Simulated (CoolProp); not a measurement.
A single-stage vapour-compression cycle with 1-butene: evaporating at 308.15 K (dew point), condensing at 354.15 K (bubble point), superheat 8 K, subcooling 8 K, compressor efficiency 0.75, no pressure losses. Each further row changes one setting.

The numbers come from the reference Helmholtz-energy equation of state, Lemmon 2005 in CoolProp. It is a short technical equation, of lower accuracy than the large ones.

| case | cooling COP | pressure ratio | discharge temperature (K) | refrigerating effect (kJ/kg) | volumetric capacity (kJ/m³) |
|---|---|---|---|---|---|
| as stated | 4.23 | 3.06 | 365.9 | 268 | 2520 |
| evaporating temperature 313.15 K | 4.93 | 2.67 | 365.2 | 275 | 2950 |
| condensing temperature 349.15 K | 4.89 | 2.75 | 360.8 | 281 | 2640 |
| subcooling 13 K | 4.43 | 3.06 | 365.9 | 281 | 2640 |
| superheat 18 K | 4.30 | 3.06 | 375.6 | 286 | 2570 |
| compressor efficiency 0.65 | 3.66 | 3.06 | 370.5 | 268 | 2520 |
